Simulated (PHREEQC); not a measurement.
Dissolve 0.0018 mol MgCl2, 0.054 mol Na2CO3 and 0.00041 mol MgSO4 per kg of water at 20 °C. Closed to the air; pH follows from the charge balance.

The numbers come from PHREEQC with the Pitzer model, pitzer.dat.

The ionic strength comes out as 0.161 mol/kgw. What activity coefficients do MgOH+, SO4-2, Mg+2, HCO3-, OH- get?

MgOH+ 0.67, SO4-2 0.28, Mg+2 0.20, HCO3- 0.81, OH- 0.74. Single-ion values are on the MacInnes scale.

Precipitation was switched off in this run. Examples of supersaturated solids here: Brucite, Magnesite (slow to form). Others may be too.
